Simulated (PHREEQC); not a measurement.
Predominance of Cd at 25 °C: total Cd 2e-06 mol/kgw, Cl 0.014, in an inert sodium salt; pH is set by adding NaOH or an inert acid, and the ionic strength runs from 0.14 to 0.67 mol/kgw over the map. No CO2 enters from the air. The second axis is log10 of total C(4) in mol/kgw; Cd is present as Cd, under 0.21 atm of O2. Only these solids could form: Cd(OH)2, Otavite, CdOHCl.  Each point names the form that holds most of the Cd.

The numbers come from PHREEQC with the ion-association model, wateq4f.dat.

```
log total C(4) | pH from 4 to 13 in steps of 0.75
    -1 | A  A  A  A  C  C  C  C  C  C  C  B  B
  -1.5 | A  A  A  A  C  C  C  C  C  C  C  B  B
    -2 | A  A  A  A  A  C  C  C  C  C  B  B  B
  -2.5 | A  A  A  A  A  C  C  C  C  C  B  B  B
    -3 | A  A  A  A  A  A  C  C  C  C  B  B  B
  -3.5 | A  A  A  A  A  A  C  C  C  B  B  B  B
    -4 | A  A  A  A  A  A  A  C  C  B  B  B  B
  -4.5 | A  A  A  A  A  A  A  A  D  B  B  B  B
    -5 | A  A  A  A  A  A  A  A  D  B  B  B  B
  -5.5 | A  A  A  A  A  A  A  A  D  B  B  B  B
    -6 | A  A  A  A  A  A  A  A  D  B  B  B  B
  -6.5 | A  A  A  A  A  A  A  A  D  B  B  B  B
    -7 | A  A  A  A  A  A  A  A  D  B  B  B  B
```

Key: A = Cd+2, B = Cd(OH)2 (solid), C = Otavite (solid), D = CdOHCl (solid).

Phases and species missing from the database can't appear, and slow reactions may keep a real system off this map.
